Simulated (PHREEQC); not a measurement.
Predominance of Fe at 25 °C: total Fe 0.002 mol/kgw, C(4) 0.00014, in an inert sodium salt; pH is set by adding NaOH or an inert acid, and the ionic strength runs from 0.017 to 0.63 mol/kgw over the map. No CO2 enters from the air. The second axis is log10 of total P in mol/kgw; Fe is present as Fe(3), under 0.21 atm of O2. The run lets Hematite, Strengite precipitate or redissolve, and no other solid.  Each point names the form that holds most of the Fe.

Model: ion-association model, wateq4f.dat, run in PHREEQC.

```
log total P | pH from 1 to 13 in steps of 1
  -1.2 | c b b a a a a a a a a a a
  -1.7 | c b a a a a a a a a a a a
  -2.2 | c b a a a a a a a a a a a
  -2.7 | a a a a a a a a a a a a a
  -3.2 | a a a a a a a a a a a a a
  -3.7 | a a a a a a a a a a a a a
  -4.2 | a a a a a a a a a a a a a
  -4.7 | a a a a a a a a a a a a a
  -5.2 | a a a a a a a a a a a a a
  -5.7 | a a a a a a a a a a a a a
  -6.2 | a a a a a a a a a a a a a
  -6.7 | a a a a a a a a a a a a a
  -7.2 | a a a a a a a a a a a a a
```

Key: a = Hematite (solid), b = Strengite (solid), c = FeH2PO4+2.

Phases and species missing from the database can't appear, and slow reactions may keep a real system off this map. H3PO4, which wateq4f.dat lacks, is added to it with the constant of phreeqc.dat.
